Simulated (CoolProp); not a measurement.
The fluid at 298.15 K and 0.654 MPa is throttled through a valve to 0.231 MPa with no heat exchange. The same conditions are run with several fluids, on thermodynamics alone (safety and materials aside).

Values from CoolProp's reference Helmholtz-energy equation of state of each fluid (R1123: Akasaka 2020; R507A: Lemmon 2003; ethane: Bücker 2006; R404A: Lemmon 2003; fluorine: de Reuck 1990). Blends and air are pseudo-pure fits.

Problem. Rank R1123, R507A, ethane, R404A, fluorine by temperature change (K), highest first.

Solution. fluorine (-0.8), ethane (-4.8), R1123 (-5.9), R507A (-7.8), R404A (-8.0)

| fluid | final density (kg/m³) |
|---|---|
| R1123 | 8.02 |
| R507A | 9.88 |
| ethane | 2.90 |
| R404A | 9.77 |
| fluorine | 3.55 |
